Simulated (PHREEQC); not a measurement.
Model water analysis in mmol/kgw, 3.4 °C, pH 7, pe 1.1: Na 78.5; K 1.76; Ca 2.69; Mg 8.43; Cl 74.7; S(6) 11.5; Alkalinity (meq/kgw) 0.000547; Li 0.95; Ba 0.02.

Valence states are taken as typed.

Equilibrium calculation in PHREEQC: ion-association model, wateq4f.dat.

This is a speciation only: nothing precipitates in the calculation.

Question: Order these S species by the share of S that they hold, largest first: NaSO4-, MgSO4, SO4-2, KSO4-, CaSO4.

Answer: SO4-2 (76 %), MgSO4 (10 %), NaSO4- (9.3 %), CaSO4 (3.8 %), KSO4- (0.22 %)

The ionic strength is 0.115 mol/kgw. Examples of supersaturated solids here: Barite. Others may be too. At this temperature some constants are extrapolated from 25 °C, and those without enthalpy data are left unchanged.
